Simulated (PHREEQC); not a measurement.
A PHREEQC input (ion-association model, wateq4f.dat):

```
SOLUTION 1
  temp 11
  units mg/L
  pH 12.5
  pe -0.4
  Na 1.42
  K 0.00265
  Ca 1.24
  Mg 0.405
  Cl 0.873
  S(6) 2.99 as SO4
  Alkalinity 4.35 as HCO3
  Mn(2) 0.00117
  Si 0.0239 as SiO2
  B 0.0269
  Zn 0.00147
  Sr 0.288
END
USE solution 1
EQUILIBRIUM_PHASES 1
  Celestite 0 0
  CO2(g) -2 10
END
```

It stops with these messages:

```
WARNING: Maximum iterations exceeded, 100
WARNING: Maximum iterations exceeded, 100
WARNING: The program has failed to converge to a numerical solution.
ERROR:           Alkalinity has not converged. Total: 7.132835e-05	Calculated: 1.094988e-02	Residual: -1.087855e-02
ERROR: Is non-carbonate alkalinity greater than total alkalinity?
ERROR:                    B has not converged. Total: 2.489805e-06	Calculated: 2.267285e-06	Residual: 2.225198e-07
ERROR:                   Ca has not converged. Total: 3.095513e-05	Calculated: 2.633261e-05	Residual: 4.622518e-06
ERROR:                   Cl has not converged. Total: 2.463769e-05	Calculated: 2.647137e-05	Residual: -1.833686e-06
ERROR:                    K has not converged. Total: 6.780873e-08	Calculated: 7.286153e-08	Residual: -5.052804e-09
ERROR:                   Mg has not converged. Total: 1.666760e-05	Calculated: 1.478966e-05	Residual: 1.877935e-06
ERROR:                Mn(2) has not converged. Total: 2.130844e-08	Calculated: 2.006589e-08	Residual: 1.242552e-09
ERROR:                   Na has not converged. Total: 6.180048e-05	Calculated: 6.644275e-05	Residual: -4.642267e-06
ERROR:                 S(6) has not converged. Total: 3.114219e-05	Calculated: 2.266145e-05	Residual: 8.480745e-06
ERROR:                   Si has not converged. Total: 3.979931e-07	Calculated: 3.580159e-07	Residual: 3.997723e-08
ERROR:                   Sr has not converged. Total: 3.288728e-06	Calculated: 2.566425e-06	Residual: 7.223030e-07
ERROR:                   Zn has not converged. Total: 2.249974e-08	Calculated: 1.892606e-08	Residual: 3.573683e-09
ERROR:                   Mu Ionic strength has not converged. 	Residual: -1.442427e-04
ERROR:               A(H2O) Activity of water has not converged. 	Residual: 1.812990e-04
ERROR: Model failed to converge for initial solution  1.
```

### Question
What went wrong, and how is it mended?

### Answer
The fault: pH typed as 12.5 with the alkalinity kept. The line should read `pH 6.9` where the input has `pH 12.5`. With the mend the run ends at pH 5.60 and ionic strength 0.000244 mol/kgw.
